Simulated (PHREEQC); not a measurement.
Part of a PHREEQC output (ion-association model, phreeqc.dat) (species under 1e-09 mol/kgw left out):

```
Initial solution 1.

-----------------------------Solution composition------------------------------

	Elements           Molality       Moles

	Br                2.600e-01   2.600e-01
	Zn                1.300e-01   1.300e-01

----------------------------Description of solution----------------------------

                                       pH  =   4.756      Charge balance
                                       pe  =   4.000
    Specific Conductance (µS/cm,  58°C)  = 39380
                        Density (g/cm³)  =   1.00969
                               Volume (L)  =   1.01940
                        Activity of water  =   0.993
                 Ionic strength (mol/kgw)  =   3.865e-01
                       Mass of water (kg)  =   1.000e+00
                 Total alkalinity (eq/kg)  =  -7.996e-16
                       Temperature (°C)  =  58.00
                  Electrical balance (eq)  =   4.793e-15
 Percent error, 100*(Cat-|An|)/(Cat+|An|)  =   0.00
                               Iterations  =   8
                                  Total H  = 1.110125e+02
                                  Total O  = 5.550624e+01

----------------------------Distribution of species----------------------------

                                               Log       Log       Log    mole V
   Species          Molality    Activity  Molality  Activity     Gamma  cm³/mol

   H+              2.302e-05   1.755e-05    -4.638    -4.756    -0.118      0.00
   OH-             7.687e-09   4.899e-09    -8.114    -8.310    -0.196     -2.73
   H2O             5.551e+01   9.934e-01     1.744    -0.003     0.000     18.31
Br            2.600e-01
   Br-             2.582e-01   1.599e-01    -0.588    -0.796    -0.208     25.77
   ZnBr+           1.638e-03   1.172e-03    -2.786    -2.931    -0.145     (0)
   ZnBr2           6.823e-05   7.458e-05    -4.166    -4.127     0.039     (0)
Zn            1.300e-01
   Zn+2            1.283e-01   2.786e-02    -0.892    -1.555    -0.663    -25.76
   ZnBr+           1.638e-03   1.172e-03    -2.786    -2.931    -0.145     (0)
   ZnBr2           6.823e-05   7.458e-05    -4.166    -4.127     0.039     (0)
   ZnOH+           2.301e-05   1.647e-05    -4.638    -4.783    -0.145     (0)
   Zn(OH)2         1.028e-09   1.123e-09    -8.988    -8.949     0.039     (0)

------------------------------Saturation indices-------------------------------

  Phase               SI** log IAP   log K(331 K,   1 atm)

  H2(g)           -17.65    -20.79   -3.14  H2
  H2O(g)           -0.75     -0.00    0.75  H2O
  O2(g)           -38.16    -41.22   -3.06  O2
  Zn(OH)2(e)       -3.55      7.95   11.50  Zn(OH)2

**For a gas, SI = log10(fugacity). Fugacity = pressure * phi / 1 atm.
  For ideal gases, phi = 1.
```

Task: What share of the Zn does its main species hold, and what mean charge does dissolved Zn carry?

Result: Zn+2 holds 99 % of the Zn; over all its species the charge per Zn is 1.99.

Precipitation was switched off in this run. Constants without temperature data keep their 25 °C values here. Rows of some solids may be left out of the saturation table. The pe isn't typed and stays at its default of 4, so the indices of metals, sulfur and redox gases mean little. Solids whose constants lack an enthalpy keep their 25 °C log K in the table.
